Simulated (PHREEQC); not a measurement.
PHREEQC input (ion-association model, wateq4f.dat):

```
SOLUTION_SPECIES
  PO4-3 + 3H+ = H3PO4  # constants of phreeqc.dat
    -log_k 21.721
    -delta_h -10.1 kJ
SOLUTION 1
  temp 30
  units mol/kgw
  pH 7 charge
  F 0.075
  Na 0.075
  P 0.013
  K 0.028
  Cl 0.002
END
```

Output (species under 1e-08 mol/kgw left out):

```
Initial solution 1.

-----------------------------Solution composition------------------------------

	Elements           Molality       Moles

	Cl                2.000e-03   2.000e-03
	F                 7.500e-02   7.500e-02
	K                 2.800e-02   2.800e-02
	Na                7.500e-02   7.500e-02
	P                 1.300e-02   1.300e-02

----------------------------Description of solution----------------------------

                                       pH  =   9.165      Charge balance
                                       pe  =   4.000
                        Activity of water  =   0.997
                 Ionic strength (mol/kgw)  =   1.126e-01
                       Mass of water (kg)  =   1.000e+00
                 Total alkalinity (eq/kg)  =   1.300e-02
                       Temperature (°C)  =  30.00
                  Electrical balance (eq)  =  -1.399e-14
 Percent error, 100*(Cat-|An|)/(Cat+|An|)  =  -0.00
                               Iterations  =   9
                                  Total H  = 1.110255e+02
                                  Total O  = 5.555824e+01

----------------------------Distribution of species----------------------------

                                               Log       Log       Log    mole V
   Species          Molality    Activity  Molality  Activity     Gamma  cm³/mol

   OH-             2.809e-05   2.109e-05    -4.551    -4.676    -0.124     (0)
   H2O             5.551e+01   9.968e-01     1.744    -0.001     0.000     18.09
Cl            2.000e-03
   Cl-             2.000e-03   1.507e-03    -2.699    -2.822    -0.123     (0)
F             7.500e-02
   F-              7.327e-02   5.501e-02    -1.135    -1.260    -0.124     (0)
   NaF             1.734e-03   1.780e-03    -2.761    -2.750     0.011     (0)
   HF              6.022e-08   6.180e-08    -7.220    -7.209     0.011     (0)
   HF2-            1.800e-08   1.352e-08    -7.745    -7.869    -0.124     (0)
K             2.800e-02
   K+              2.777e-02   2.093e-02    -1.556    -1.679    -0.123     (0)
   KHPO4-          2.269e-04   1.769e-04    -3.644    -3.752    -0.108     (0)
Na            7.500e-02
   Na+             7.266e-02   5.623e-02    -1.139    -1.250    -0.111     (0)
   NaF             1.734e-03   1.780e-03    -2.761    -2.750     0.011     (0)
   NaHPO4-         6.097e-04   4.753e-04    -3.215    -3.323    -0.108     (0)
P             1.300e-02
   HPO4-2          1.207e-02   4.335e-03    -1.918    -2.363    -0.445     (0)
   NaHPO4-         6.097e-04   4.753e-04    -3.215    -3.323    -0.108     (0)
   KHPO4-          2.269e-04   1.769e-04    -3.644    -3.752    -0.108     (0)
   H2PO4-          5.959e-05   4.646e-05    -4.225    -4.333    -0.108     (0)
   PO4-3           3.158e-05   3.152e-06    -4.501    -5.501    -1.001     (0)

------------------------------Saturation indices-------------------------------

  Phase               SI** log IAP   log K(303 K,   1 atm)

  H2(g)           -26.33    -29.50   -3.17  H2
  H2O(g)           -1.38     -0.00    1.38  H2O
  Halite           -5.66     -4.07    1.59  NaCl
  O2(g)           -28.87    -31.79   -2.93  O2

**For a gas, SI = log10(fugacity). Fugacity = pressure * phi / 1 atm.
  For ideal gases, phi = 1.
```

This is a speciation only: nothing precipitates in the calculation. H3PO4, which wateq4f.dat lacks, is added to it with the constant of phreeqc.dat. Rows of some solids may be left out of the saturation table. The pe isn't typed and stays at its default of 4, so the indices of metals, sulfur and redox gases mean little.
